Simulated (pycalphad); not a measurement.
An equivalent pycalphad script:

```python
from pycalphad import Database, equilibrium, calculate, variables as v
import numpy as np
db = Database('COST507.tdb')
comps = ['MG', 'AL', 'CU', 'SI', 'VA']
phases = ['ALCU_DELTA', 'ALCU_EPSILON', 'ALCU_ETA', 'ALCU_PRIME', 'ALCU_THETA', 'ALCU_ZETA', 'ALMG_BETA', 'ALMG_EPS', 'ALMG_GAMMA', 'BCC_A2', 'CU19SI6_ETA', 'CU33SI7_DELTA', 'CU4SI_EPSILON', 'CU56SI11_GAMMA', 'CUMG2', 'CUMGSI_SIGMA', 'CUMGSI_TAU', 'DIAMOND_A4', 'FCC_A1', 'GAMMA_D83', 'GAMMA_H', 'HCP_A3', 'LAVES_C15', 'LAVES_C36', 'LIQUID', 'MG2SI', 'QPHASE', 'SPHASE', 'TAU', 'VPHASE']
eq = equilibrium(db, comps, phases, {v.X('AL'): 0.013, v.X('CU'): 0.0785, v.X('SI'): 0.1274, v.T: np.arange(1650, 349, -40), v.P: 101325, v.N: 1}, output=['HM', 'SM'])
```

Source of the numbers: pycalphad with the COST 507 light-alloy database (1999); pressure 1 atm. No gas phase is included, though pure Mg would boil below 1377 °C. These are 1990s assessments: newer ones move some temperatures and phases. Not assessed as a whole: an extrapolation from subsystems, which can miss ternary compounds. Amounts are mole fractions of atoms. Kinetics are ignored, which matters at the lower temperatures.

Results at three of the temperatures:

```
T = 1010.00 K, P = 101325 Pa, N = 1 mol of atoms
G = -56899 J/mol, H = 18100 J/mol, S = 74.26 J/(mol K)  (SER reference)
chemical potentials (J/mol): Mg -49649, Al -81576, Cu -88002, Si -79665
phase             fraction      x(Mg)      x(Al)      x(Cu)      x(Si)
LIQUID              0.7697     0.8153     0.0169     0.1020     0.0658
MG2SI               0.2303     0.6667       none       none     0.3333
```

```
T = 610.00 K, P = 101325 Pa, N = 1 mol of atoms
G = -32204 J/mol, H = -2897 J/mol, S = 48.04 J/(mol K)  (SER reference)
chemical potentials (J/mol): Mg -23174, Al -54121, Cu -50860, Si -73831
phase             fraction      x(Mg)      x(Al)      x(Cu)      x(Si)
HCP_A3              0.4074     0.9997    0.00025   6.54e-05   2.15e-08
MG2SI               0.3821     0.6667       none       none     0.3333
CUMG2               0.1466     0.6667       none     0.3333       none
LAVES_C15           0.0639     0.3343     0.2019     0.4635   0.000343
```

```
T = 410.00 K, P = 101325 Pa, N = 1 mol of atoms
G = -23572 J/mol, H = -8110 J/mol, S = 37.71 J/(mol K)  (SER reference)
chemical potentials (J/mol): Mg -13871, Al -41471, Cu -41913, Si -69927
phase             fraction      x(Mg)      x(Al)      x(Cu)      x(Si)
HCP_A3              0.4036     1.0000   1.38e-05   4.51e-07    6.4e-13
MG2SI               0.3822     0.6667       none       none     0.3333
CUMG2               0.1539     0.6667       none     0.3333       none
LAVES_C15           0.0603     0.3334     0.2155     0.4512    4.1e-06
```

Changes of the phase set, refined by bisection:

| T (°C) | phases above | phases below |
|---|---|---|
| 882.9 | liquid | liquid + MG2SI |
| 525.3 | liquid + MG2SI | hcp + liquid + MG2SI |
| 499.4 | hcp + liquid + MG2SI | hcp + LAVES_C15 + liquid + MG2SI |
| 473.8 | hcp + LAVES_C15 + liquid + MG2SI | CUMG2 + hcp + LAVES_C15 + MG2SI |

Database names, with the compositions (at.%) that they take in these runs: MG2SI: Mg 67 Si 33; LAVES_C15: Cu 45-47 Mg 33 Al 19-22; CUMG2: Mg 67 Cu 33. HCP_A3 is hcp. An entry "none" or "no" means that the model of the phase leaves that element out.
